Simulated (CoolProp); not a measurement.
100 sccm (0 °C, 1 atm) of nitrogen bubbles through liquid acetone at 279.9 K and leaves saturated at a total pressure of 0.15 MPa (ideal gas phase). Each further row changes one setting.

Computed with CoolProp (reference Helmholtz-energy equation of state, Lemmon 2006). It is a short technical equation, of lower accuracy than the large ones.

```
case                      vapour pressure (kPa)  mole fraction of vapour  delivery (mg/min)  delivery (sccm)  change of delivery for a bath 1 K warmer (%)
------------------------  ---------------------  -----------------------  -----------------  ---------------  --------------------------------------------
as stated                                  13.2                   0.0878                ___             9.62                                           5.6
bath temperature 284.9 K                    ___                      ___                ___              ___                                           5.5
total pressure 0.3 MPa                     13.2                   0.0439                ___             4.59                                           ___
```

Question: What belongs in the gaps?

Answer: 
- as stated, delivery (mg/min): 24.9
- bath temperature 284.9 K, vapour pressure (kPa): 16.8
- bath temperature 284.9 K, mole fraction of vapour: 0.112
- bath temperature 284.9 K, delivery (mg/min): 32.7
- bath temperature 284.9 K, delivery (sccm): 12.6
- total pressure 0.3 MPa, delivery (mg/min): 11.9
- total pressure 0.3 MPa, change of delivery for a bath 1 K warmer (%): 5.4
